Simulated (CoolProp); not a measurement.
A single-stage vapour-compression cycle with R1234ze(E): evaporating at 295.15 K (dew point), condensing at 328.15 K (bubble point), superheat 0 K, subcooling 2 K, compressor efficiency 0.6, no pressure losses. Each further row changes one setting.

Computed with CoolProp (reference Helmholtz-energy equation of state, Thol 2016).

```tsv
case	cooling COP	pressure ratio	discharge temperature (K)	refrigerating effect (kJ/kg)	volumetric capacity (kJ/m³)
as stated	4.39	2.49	336.3	125	3000
evaporating temperature 300.15 K	5.41	2.14	334.9	128	3570
condensing temperature 323.15 K	5.38	2.19	330.4	132	3180
subcooling 7 K	4.66	2.49	336.3	132	3180
superheat 10 K	4.47	2.49	346.4	134	3070
compressor efficiency 0.5	3.66	2.49	341.4	125	3000
```
